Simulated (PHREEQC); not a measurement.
**Ultrapure water in contact with air or piping**

Model water analysis in mg/kgw, 5 °C, pH 6.9, pe 11:

```json
[
 {"constituent": "Na", "mg/kgw": "0.024"},
 {"constituent": "K", "mg/kgw": "0.00768"},
 {"constituent": "Ca", "mg/kgw": "0.048"},
 {"constituent": "Mg", "mg/kgw": "0.0156"},
 {"constituent": "Cl", "mg/kgw": "0.0207"},
 {"constituent": "S(6) as SO4", "mg/kgw": "0.0214"},
 {"constituent": "Alkalinity as HCO3", "mg/kgw": "0.239"},
 {"constituent": "Ba", "mg/kgw": "0.00145"},
 {"constituent": "Li", "mg/kgw": "0.000145"},
 {"constituent": "Si as SiO2", "mg/kgw": "0.0001"}
]
```

Valence states are taken as typed.

Model: ion-association model, wateq4f.dat, run in PHREEQC.

### Question
Give the saturation index SI = log(IAP/K) of SiO2(a) (SiO2), Chalcedony (SiO2), before anything precipitates. Which could form?

### Answer
SiO2(a) -5.89; Chalcedony -4.98. All of them are undersaturated. (pH 6.90.)

At this temperature some constants are extrapolated from 25 °C, and those without enthalpy data are left unchanged.

A positive SI says that a solid can form, not how fast.
